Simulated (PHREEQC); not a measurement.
PHREEQC input (ion-association model, phreeqc.dat):

```
SOLUTION 1
  temp 58
  units mol/kgw
  pH 7 charge
  S(6) 0.00385
END
```

Output (species under 1e-10 mol/kgw left out):

```
Initial solution 1.

-----------------------------Solution composition------------------------------

	Elements           Molality       Moles

	S(6)              3.850e-03   3.850e-03

----------------------------Description of solution----------------------------

                                       pH  =   2.267      Charge balance
                                       pe  =   4.000
    Specific Conductance (µS/cm,  58°C)  = 4257
                        Density (g/cm³)  =   0.98447
                               Volume (L)  =   1.01615
                        Activity of water  =   1.000
                 Ionic strength (mol/kgw)  =   7.951e-03
                       Mass of water (kg)  =   1.000e+00
                 Total alkalinity (eq/kg)  =  -7.700e-03
                       Temperature (°C)  =  58.00
                  Electrical balance (eq)  =   6.072e-18
 Percent error, 100*(Cat-|An|)/(Cat+|An|)  =   0.00
                               Iterations  =   9
                                  Total H  = 1.110201e+02
                                  Total O  = 5.552162e+01

----------------------------Distribution of species----------------------------

                                               Log       Log       Log    mole V
   Species          Molality    Activity  Molality  Activity     Gamma  cm³/mol

   H+              5.900e-03   5.403e-03    -2.229    -2.267    -0.038      0.00
   H2O             5.551e+01   9.998e-01     1.744    -0.000     0.000     18.31
S(6)          3.850e-03
   SO4-2           2.050e-03   1.389e-03    -2.688    -2.857    -0.169     16.33
   HSO4-           1.800e-03   1.629e-03    -2.745    -2.788    -0.043     41.44

------------------------------Saturation indices-------------------------------

  Phase               SI** log IAP   log K(331 K,   1 atm)

  H2(g)           -12.67    -15.81   -3.14  H2
  H2O(g)           -0.75     -0.00    0.75  H2O
  O2(g)           -48.11    -51.17   -3.06  O2

**For a gas, SI = log10(fugacity). Fugacity = pressure * phi / 1 atm.
  For ideal gases, phi = 1.
```

This is a speciation only: nothing precipitates in the calculation. At this temperature some constants are extrapolated from 25 °C, and those without enthalpy data are left unchanged. Rows of some solids may be left out of the saturation table. The pe isn't typed and stays at its default of 4, so the indices of metals, sulfur and redox gases mean little. Solids whose constants lack an enthalpy keep their 25 °C log K in the table.
